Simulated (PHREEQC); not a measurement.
Part of a PHREEQC output (ion-association model, wateq4f.dat) (species under 1e-09 mol/kgw left out):

```
Initial solution 1.

-----------------------------Solution composition------------------------------

	Elements           Molality       Moles

	C(4)              3.000e-02   3.000e-02
	Cl                7.500e-02   7.500e-02
	Na                1.170e-01   1.170e-01

----------------------------Description of solution----------------------------

                                       pH  =   8.735      Charge balance
                                       pe  =   4.000
                        Activity of water  =   0.996
                 Ionic strength (mol/kgw)  =   1.077e-01
                       Mass of water (kg)  =   1.000e+00
                 Total alkalinity (eq/kg)  =   4.200e-02
                       Total CO2 (mol/kg)  =   3.000e-02
                       Temperature (°C)  =  78.00
                  Electrical balance (eq)  =  -9.338e-15
 Percent error, 100*(Cat-|An|)/(Cat+|An|)  =  -0.00
                               Iterations  =   7
                                  Total H  = 1.110307e+02
                                  Total O  = 5.559633e+01

----------------------------Distribution of species----------------------------

                                               Log       Log       Log    mole V
   Species          Molality    Activity  Molality  Activity     Gamma  cm³/mol

   OH-             1.649e-04   1.210e-04    -3.783    -3.917    -0.134     (0)
   H+              2.283e-09   1.841e-09    -8.642    -8.735    -0.093      0.00
   H2O             5.551e+01   9.964e-01     1.744    -0.002     0.000     18.52
C(4)          3.000e-02
   HCO3-           1.747e-02   1.336e-02    -1.758    -1.874    -0.117     (0)
   NaCO3-          1.029e-02   7.868e-03    -1.987    -2.104    -0.117     (0)
   CO3-2           1.593e-03   5.439e-04    -2.798    -3.264    -0.467     (0)
   NaHCO3          5.882e-04   6.030e-04    -3.230    -3.220     0.011     (0)
   CO2             5.164e-05   5.294e-05    -4.287    -4.276     0.011     (0)
Cl            7.500e-02
   Cl-             7.500e-02   5.524e-02    -1.125    -1.258    -0.133     (0)
Na            1.170e-01
   Na+             1.061e-01   8.028e-02    -0.974    -1.095    -0.121     (0)
   NaCO3-          1.029e-02   7.868e-03    -1.987    -2.104    -0.117     (0)
   NaHCO3          5.882e-04   6.030e-04    -3.230    -3.220     0.011     (0)

------------------------------Saturation indices-------------------------------

  Phase               SI** log IAP   log K(351 K,   1 atm)

  CO2(g)           -2.39     -4.28   -1.89  CO2
  H2(g)           -25.47    -28.81   -3.34  H2
  H2O(g)           -0.35     -0.00    0.35  H2O
  Halite           -4.04     -2.35    1.68  NaCl
  Nahcolite        -2.83     -2.97   -0.14  NaHCO3
  Natron           -5.90     -5.47    0.43  Na2CO3:10H2O
  O2(g)           -17.13    -20.23   -3.10  O2
  Thermonatrite    -5.27     -5.46   -0.18  Na2CO3:H2O
  Trona            -5.64     -8.43   -2.79  NaHCO3:Na2CO3:2H2O

**For a gas, SI = log10(fugacity). Fugacity = pressure * phi / 1 atm.
  For ideal gases, phi = 1.
```

Q: What share of the C does its main species hold, and what mean charge does dissolved C carry?

A: HCO3- holds 58 % of the C; over all its species the charge per C is -1.03.

Precipitation was switched off in this run. Constants without temperature data keep their 25 °C values here. Rows of some solids may be left out of the saturation table. The pe isn't typed and stays at its default of 4, so the indices of metals, sulfur and redox gases mean little. Solids whose constants lack an enthalpy keep their 25 °C log K in the table.
